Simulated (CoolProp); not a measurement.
The fluid at 293.15 K and 0.552 MPa is compressed adiabatically to 3.13 MPa with isentropic efficiency 0.9. The same conditions are run with several fluids, on thermodynamics alone (safety and materials aside).

The numbers come from the reference Helmholtz-energy equation of state of each fluid (fluoroethane (R161): Wu 2012; carbonyl sulfide: Lemmon 2006; oxygen: Schmidt 1985; methane: Setzmann 1991; CHF3 (R23): Penoncello 2003) in CoolProp.

```
fluid                work (kJ/kg)  final temperature (K)  final density (kg/m³)
-------------------  ------------  ---------------------  ---------------------
fluoroethane (R161)          94.3                  388.9                   60.1
carbonyl sulfide             84.9                  428.5                   60.0
oxygen                        189                  495.3                   24.2
methane                       355                  442.7                   13.7
CHF3 (R23)                   72.6                  397.6                   72.4
```

Above 300 K oxygen's equation is extrapolated.
